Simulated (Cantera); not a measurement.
## Carbon deposition, reforming and gasification: C2H4 + O2 + N2

Charge: 1 mol C2H4, 0.6 mol O2, 21 mol N2, at 1.10 bar.

These are equilibrium values from Cantera (NASA tables, ideal gas, pure condensed phases), not measurements of a reactor. Candidate condensed phases: C, C6H6, C7H8, C8H18, H2O; 136 gas species. Kinetics and transport are ignored.

```
T (K)   x N2    x H2    x CO     x H2O  n C(graphite)
-----  -----  ------  ------  --------  -------------
950    0.874  0.0778  0.0406   0.00325          0.924
1050   0.869  0.0812  0.0478  0.000775          0.822
1150   0.868  0.0821  0.0492  0.000208          0.803
1250   0.868  0.0824  0.0495   6.75e-5          0.799
1350   0.868  0.0825  0.0495   2.58e-5          0.798
1450   0.868  0.0825  0.0496   1.12e-5          0.795
1550   0.868  0.0824  0.0496   5.44e-6          0.790
1650   0.867  0.0822  0.0496   2.89e-6          0.781
1750   0.867  0.0819  0.0496   1.64e-6          0.768
```
x: gas mole fraction; n: condensed amount in mol.

From 950 K to 1750 K the condensed part is C(graphite). The main C-bearing gas is CO throughout. The share of C in condensed phases is highest at 950 K (46.2 %) and lowest at 1750 K (38.4 %).
